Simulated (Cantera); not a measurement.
An adiabatic, constant-pressure homogeneous reactor starts with 13.4 % C₂H₄, 18.2 % O₂, 68.5 % N₂, equivalence ratio 2.2, at 1550 K and 46000 Pa.

Cantera simulation using GRI-Mech 3.0 (53 species, 325 reactions); the numbers are that mechanism's predictions, not measurements. GRI-Mech 3.0 was tuned for natural gas; its chemistry of ethylene as a main component is partial and can be far from experiment.

One state of this run: T (K) = 2782; x C₂H₄ = 1.46e-7; x O₂ = 1.24e-5; x C₂H₆ = 4.36e-10; x CH₂ = 1.47e-5; x OH = 0.00143; x HO₂ = 1.12e-8; x CH₂CO = 1.98e-6. x: mole fraction; the columns are a selection and need not sum to one.

Q: Which value of t (s) does it belong to?
A. 0.000290
B. 0.00932
C. 0.00293
D. 0.300

A: A, 0.000290
